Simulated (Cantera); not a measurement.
# (CH3)2SiCl2 + C3H8 + H2 (silicon carbide growth)

Input: 1 mol (CH3)2SiCl2, 0.71 mol C3H8, 53 mol H2.

Cantera equilibrium calculation (NASA polynomials, part measured and part estimated; ideal gas, pure solids and liquids). Candidate condensed phases: C, C6H6, C7H8, C8H18, Si, SiC; 109 gas species. The feed counts by its element totals alone. The tables' values for SiCl3 are old estimates. Rates play no part.

Task: Map the stable condensed phases over T = 700, 800, 900, 1000, 1100, 1200, 1300, 1400, 1500, 1600, 1700, 1800, 1900, 2000 °C and P in Pa = 100, 200, 400, 790, 1600, 3200, 6300, 13000, 25000, 50000, 100000.

Result: 
```
T in °C \ P in Pa
            100    200    400    790   1600   3200   6300  13000  25000  50000 100000
   2000       A      A      A      A      B      B      B      B      B      B      B
   1900       A      A      B      B      B      B      B      B      B      B      B
   1800       B      B      B      B      B      B      B      B      B      B      B
   1700       B      B      B      B      B      B      B      B      B      B      B
   1600       B      B      B      B      B      B      B      B      B      B      B
   1500       B      B      B      B      B      B      B      B      B      B      B
   1400       B      B      B      B      B      B      B      B      B      B      B
   1300       B      B      B      B      B      B      B      B      B      B      B
   1200       B      B      B      B      B      B      B      B      B      B      B
   1100       B      B      B      B      B      B      B      B      B      B      B
   1000       B      B      B      B      B      B      B      B      B      B      B
    900       B      B      B      B      B      B      B      B      B      B      B
    800       B      B      B      B      B      B      B      B      B      B      B
    700       B      B      B      B      B      B      B      B      B      B      C
```
A: C; B: C + SiC; C: SiC.
